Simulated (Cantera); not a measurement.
Feed: 1 mol CuO, 18 mol CO, 1.6 mol N₂, 2.8 mol C, equilibrated at 2298 K and 3.50 mbar.

These are equilibrium values from Cantera (NASA tables, ideal gas, pure condensed phases), not measurements of a reactor. Candidate condensed phases: C, Cu, CuO, Cu₂O; 27 gas species. Equilibrium is a limit: real reactors are often held back by kinetics, nucleation or transport.

Problem. What is the equilibrium state?

Solution. 
```json
{
  "x(CO)": "0.880",
  "x(N₂)": "0.0740",
  "x(Cu)": "0.0463",
  "x(CN)": "7.62e-5",
  "x(C₃)": "4.60e-6",
  "x(C)": "2.31e-6",
  "x(Cu₂)": "1.56e-6",
  "x(C₂N₂)": "1.54e-6",
  "n(C(graphite))": "1.80 mol",
  "gas_amount": "21.60 mol",
  "log10 activity of Cu(l) (absent)": "-2.47"
}
```
